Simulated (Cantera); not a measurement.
A Cantera script and what it prints.

```python
import numpy as np
import cantera as ct

gas_names = """
    H OH NO2 N2O N
""".split()
cond_names = """
    V2O4(I) V2O4(II) V2O4(L) VO(s) VO(L) V2O3(s) V2O3(L) VN(s) V2O5(s) V2O5(L)
""".split()


# ... load() reads the species with a 1 bar reference pressure and builds the phases ...
species = {s.name: s for s in load("nasa_gas.yaml", gas_names) + load("nasa_condensed.yaml", cond_names)}
# Each term lists the table entries of one substance; the one whose range holds T is used.
reactions = {
    '2 H(g) + V2O4 = 2 VO + 2 OH(g)':
        [(-2, ['H']), (-1, ['V2O4(I)', 'V2O4(II)', 'V2O4(L)']), (2, ['VO(s)', 'VO(L)']), (2, ['OH'])],
    '8 V2O3 + 2 NO2(g) = 2 VN + 7 V2O4':
        [(-8, ['V2O3(s)', 'V2O3(L)']), (-2, ['NO2']), (2, ['VN(s)']), (7, ['V2O4(I)', 'V2O4(II)', 'V2O4(L)'])],
    '2 VO + 3 N2O(g) = 6 N(g) + V2O5':
        [(-2, ['VO(s)', 'VO(L)']), (-3, ['N2O']), (6, ['N']), (1, ['V2O5(s)', 'V2O5(L)'])],
}


def pick(names, T):
    return next(species[n] for n in names if species[n].thermo.min_temp <= T <= species[n].thermo.max_temp)


results = []
for label, terms in reactions.items():
    print(label)
    print("     T/K   dH/kJ  dS/(J/K)   dG/kJ   log10 K")
    for T in [598, 798, 998, 1198, 1398, 1598, 1798, 1998]:
        used = [(nu, pick(names, T)) for nu, names in terms]
        dH = sum(nu * s.thermo.h(T) for nu, s in used) / 1e6
        dS = sum(nu * s.thermo.s(T) for nu, s in used) / 1e3
        dG = dH - T * dS / 1e3
        logK = -dG * 1e6 / (ct.gas_constant * T * np.log(10))
        results.append((label, T, dH, dS, dG, logK, [s.name for _, s in used]))
        print(f"{T:8g} {dH:8.1f} {dS:8.1f} {dG:8.1f} {logK:8.2f}")
```

Output:

```
2 H(g) + V2O4 = 2 VO + 2 OH(g)
     T/K   dH/kJ  dS/(J/K)   dG/kJ   log10 K
     598    191.6     73.6    147.6   -12.89
     798    186.9     66.8    133.6    -8.74
     998    182.6     61.9    120.8    -6.32
    1198    179.0     58.6    108.7    -4.74
    1398    176.1     56.4     97.2    -3.63
    1598    174.0     55.0     86.1    -2.81
    1798    172.7     54.2     75.2    -2.18
    1998     53.8    -11.0     75.8    -1.98
8 V2O3 + 2 NO2(g) = 2 VN + 7 V2O4
     T/K   dH/kJ  dS/(J/K)   dG/kJ   log10 K
     598   -676.7   -276.0   -511.6    44.69
     798   -671.4   -268.4   -457.2    29.93
     998   -666.1   -262.4   -404.2    21.15
    1198   -662.7   -259.3   -352.1    15.35
    1398   -662.4   -259.1   -300.3    11.22
    1598   -666.0   -261.4   -248.3     8.12
    1798   -674.0   -266.1   -195.5     5.68
    1998    140.4    181.4   -221.9     5.80
2 VO + 3 N2O(g) = 6 N(g) + V2O5
     T/K   dH/kJ  dS/(J/K)   dG/kJ   log10 K
     598   1918.1    344.7   1711.9  -149.53
     798   1925.2    355.1   1641.9  -107.47
     998   1995.4    429.8   1566.4   -81.98
    1198   2000.0    434.0   1480.0   -64.53
    1398   2002.4    435.9   1393.0   -52.05
    1598   2002.8    436.2   1305.7   -42.68
    1798   2001.4    435.4   1218.6   -35.40
    1998   1998.2    433.7   1131.6   -29.58
```

Source: NASA polynomial tables (part measured, part estimated), evaluated in Cantera. VN, VO: taken at fixed stoichiometry. Condensed species are held in their standard states even where they would react or evaporate.
